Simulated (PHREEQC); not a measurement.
PHREEQC input (ion-association model, phreeqc.dat):

```
SOLUTION 1
  temp 54
  units mol/kgw
  pH 7 charge
  N(5) 0.182
  Cu(2) 0.011
  S(6) 0.0042
  Na 0.0084
END
```

Output (species under 1e-08 mol/kgw left out):

```
Initial solution 1.

-----------------------------Solution composition------------------------------

	Elements           Molality       Moles

	Cu(2)             1.100e-02   1.100e-02
	N(5)              1.820e-01   1.820e-01
	Na                8.400e-03   8.400e-03
	S(6)              4.200e-03   4.200e-03

----------------------------Description of solution----------------------------

                                       pH  =   0.909      Charge balance
                                       pe  =   4.000
    Specific Conductance (µS/cm,  54°C)  = 93877
                        Density (g/cm³)  =   0.99318
                               Volume (L)  =   1.01969
                        Activity of water  =   0.994
                 Ionic strength (mol/kgw)  =   1.978e-01
                       Mass of water (kg)  =   1.000e+00
                 Total alkalinity (eq/kg)  =  -1.600e-01
                       Temperature (°C)  =  54.00
                  Electrical balance (eq)  =  -2.906e-17
 Percent error, 100*(Cat-|An|)/(Cat+|An|)  =  -0.00
                               Iterations  =  11
                                  Total H  = 1.111724e+02
                                  Total O  = 5.606902e+01

----------------------------Distribution of species----------------------------

                                               Log       Log       Log    mole V
   Species          Molality    Activity  Molality  Activity     Gamma  cm³/mol

   H+              1.563e-01   1.234e-01    -0.806    -0.909    -0.103      0.00
   H2O             5.551e+01   9.938e-01     1.744    -0.003     0.000     18.27
Cu(2)         1.100e-02
   Cu+2            1.091e-02   3.391e-03    -1.962    -2.470    -0.507    -26.14
   CuSO4           8.945e-05   9.362e-05    -4.048    -4.029     0.020     15.64
N(5)          1.820e-01
   NO3-            1.820e-01   1.242e-01    -0.740    -0.906    -0.166     31.80
Na            8.400e-03
   Na+             8.394e-03   6.178e-03    -2.076    -2.209    -0.133      0.08
   NaSO4-          5.603e-06   4.124e-06    -5.252    -5.385    -0.133     16.16
S(6)          4.200e-03
   HSO4-           3.697e-03   2.716e-03    -2.432    -2.566    -0.134     41.81
   SO4-2           4.077e-04   1.126e-04    -3.390    -3.948    -0.559     18.12
   CuSO4           8.945e-05   9.362e-05    -4.048    -4.029     0.020     15.64
   NaSO4-          5.603e-06   4.124e-06    -5.252    -5.385    -0.133     16.16

------------------------------Saturation indices-------------------------------

  Phase               SI** log IAP   log K(327 K,   1 atm)

  H2(g)            -9.94    -13.08   -3.14  H2
  H2O(g)           -0.83     -0.00    0.83  H2O
  O2(g)           -54.65    -57.69   -3.05  O2

**For a gas, SI = log10(fugacity). Fugacity = pressure * phi / 1 atm.
  For ideal gases, phi = 1.
```

This is a speciation only: nothing precipitates in the calculation. Complexes and solids missing from the database can't appear. At this temperature some constants are extrapolated from 25 °C, and those without enthalpy data are left unchanged. Rows of some solids may be left out of the saturation table. The pe isn't typed and stays at its default of 4, so the indices of metals, sulfur and redox gases mean little. Solids whose constants lack an enthalpy keep their 25 °C log K in the table.
